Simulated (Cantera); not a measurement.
What does this Cantera script print?

```python
import numpy as np
import cantera as ct

gas_names = """
    H2O NO2 N2O HBO2 H2O2 O2
""".split()
cond_names = """
    BN(s)
""".split()


# ... load() reads the species with a 1 bar reference pressure and builds the phases ...
species = {s.name: s for s in load("nasa_gas.yaml", gas_names) + load("nasa_condensed.yaml", cond_names)}
# Each term lists the table entries of one substance; the one whose range holds T is used.
reactions = {
    '6 BN + 3 H2O(g) + 8 NO2(g) = 7 N2O(g) + 6 HBO2(g)':
        [(-6, ['BN(s)']), (-3, ['H2O']), (-8, ['NO2']), (7, ['N2O']), (6, ['HBO2'])],
    '2 NO2(g) + 2 HBO2(g) = 2 BN + H2O2(g) + 3 O2(g)':
        [(-2, ['NO2']), (-2, ['HBO2']), (2, ['BN(s)']), (1, ['H2O2']), (3, ['O2'])],
}


def pick(names, T):
    return next(species[n] for n in names if species[n].thermo.min_temp <= T <= species[n].thermo.max_temp)


results = []
for label, terms in reactions.items():
    print(label)
    print("     T/K   dH/kJ  dS/(J/K)   dG/kJ   log10 K")
    for T in [300, 698, 773, 848, 923, 998, 1073, 1148, 1223]:
        used = [(nu, pick(names, T)) for nu, names in terms]
        dH = sum(nu * s.thermo.h(T) for nu, s in used) / 1e6
        dS = sum(nu * s.thermo.s(T) for nu, s in used) / 1e3
        dG = dH - T * dS / 1e3
        logK = -dG * 1e6 / (ct.gas_constant * T * np.log(10))
        results.append((label, T, dH, dS, dG, logK, [s.name for _, s in used]))
        print(f"{T:8g} {dH:8.1f} {dS:8.1f} {dG:8.1f} {logK:8.2f}")
```

Result:

```
6 BN + 3 H2O(g) + 8 NO2(g) = 7 N2O(g) + 6 HBO2(g)
     T/K   dH/kJ  dS/(J/K)   dG/kJ   log10 K
     300   -835.2    401.9   -955.8   166.41
     698   -838.2    397.4  -1115.6    83.48
     773   -839.8    395.2  -1145.3    77.39
     848   -841.5    393.1  -1174.9    72.37
     923   -843.3    391.1  -1204.3    68.15
     998   -845.3    389.0  -1233.5    64.56
    1073   -847.4    386.9  -1262.6    61.46
    1148   -849.7    384.9  -1291.6    58.77
    1223   -851.9    383.1  -1320.4    56.39
2 NO2(g) + 2 HBO2(g) = 2 BN + H2O2(g) + 3 O2(g)
     T/K   dH/kJ  dS/(J/K)   dG/kJ   log10 K
     300    414.8    -80.2    438.8   -76.41
     698    420.4    -68.6    468.2   -35.04
     773    421.6    -67.0    473.3   -31.98
     848    422.7    -65.5    478.3   -29.46
     923    423.9    -64.2    483.2   -27.34
     998    425.2    -62.9    487.9   -25.54
    1073    426.4    -61.7    492.6   -23.98
    1148    427.7    -60.5    497.2   -22.62
    1223    429.0    -59.4    501.7   -21.43
```

Source: NASA polynomial tables (part measured, part estimated), evaluated in Cantera. Condensed species are held in their standard states even where they would react or evaporate.
